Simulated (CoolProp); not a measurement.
The fluid at 293.15 K and 1.94 MPa flows at 0.43 m/s in a round tube of 20 mm bore and 15 µm roughness, fully developed (64/Re and Nu = 3.66 if laminar; Colebrook and Gnielinski if turbulent). The same conditions are run with several fluids, on thermodynamics alone (safety and materials aside).

Model: reference Helmholtz-energy equation of state of each fluid (water: Wagner 2002; R236FA: Pan 2012; R407C: Lemmon 2003; R1234ze(E): Thol 2016; c-C4F8 (RC318): Platzer 1990), in CoolProp. The equations of Platzer and Polt are older, rougher fits. Blends and air are pseudo-pure fits.

Q: Rank water, R236FA, R407C, R1234ze(E), c-C4F8 (RC318) by Reynolds number, highest first.

A: R407C (61000), R1234ze(E) (49600), R236FA (37900), c-C4F8 (RC318) (32300), water (8580)

| fluid | Darcy friction factor | pressure drop (Pa/m) | heat-transfer coefficient (W/(m² K)) | mass flow (kg/h) |
|---|---|---|---|---|
| water | 0.0332 | 153 | 2080 | 486 |
| R236FA | 0.0244 | 156 | 909 | 673 |
| R407C | 0.0226 | 122 | 1250 | 566 |
| R1234ze(E) | 0.0233 | 128 | 1020 | 577 |
| c-C4F8 (RC318) | 0.0251 | 177 | 783 | 744 |

Transport values come from each fluid's own correlations; those of R236FA, R1234ze(E), c-C4F8 (RC318) are estimates that may be off by 10 % or more.
